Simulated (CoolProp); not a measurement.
A single-stage vapour-compression cycle with the fluid: evaporating at 267.15 K (dew point), condensing at 289.15 K (bubble point), superheat 10 K, subcooling 0 K, compressor efficiency 0.9, no pressure losses. The same conditions are run with several fluids, on thermodynamics alone (safety and materials aside).

The numbers come from the reference Helmholtz-energy equation of state of each fluid (R1123: Akasaka 2020; CF3OCH3 (HFE-143m): Akasaka 2012; hydrogen chloride: Thol 2018; R125: Lemmon 2005; n-perfluoropentane: Gao 2022; ethane: Bücker 2006) in CoolProp.

```json
[
 {"fluid": "R1123", "cooling COP": "[?]", "pressure ratio": "1.86", "discharge temperature (K)": "306.5", "refrigerating effect (kJ/kg)": "155", "volumetric capacity (kJ/m³)": "5830"},
 {"fluid": "CF3OCH3 (HFE-143m)", "cooling COP": "9.89", "pressure ratio": "2.12", "discharge temperature (K)": "302.1", "refrigerating effect (kJ/kg)": "181", "volumetric capacity (kJ/m³)": "1740"},
 {"fluid": "hydrogen chloride", "cooling COP": "8.63", "pressure ratio": "1.75", "discharge temperature (K)": "326.5", "refrigerating effect (kJ/kg)": "[?]", "volumetric capacity (kJ/m³)": "12700"},
 {"fluid": "R125", "cooling COP": "9.36", "pressure ratio": "1.95", "discharge temperature (K)": "300.8", "refrigerating effect (kJ/kg)": "118", "volumetric capacity (kJ/m³)": "3850"},
 {"fluid": "n-perfluoropentane", "cooling COP": "[?]", "pressure ratio": "2.70", "discharge temperature (K)": "289.2", "refrigerating effect (kJ/kg)": "85.8", "volumetric capacity (kJ/m³)": "245"},
 {"fluid": "ethane", "cooling COP": "7.79", "pressure ratio": "1.68", "discharge temperature (K)": "310.0", "refrigerating effect (kJ/kg)": "267", "volumetric capacity (kJ/m³)": "9390"}
]
```

What belongs in the gaps?


- R1123, cooling COP: 9.17
- hydrogen chloride, refrigerating effect (kJ/kg): 294
- n-perfluoropentane, cooling COP: 9.80
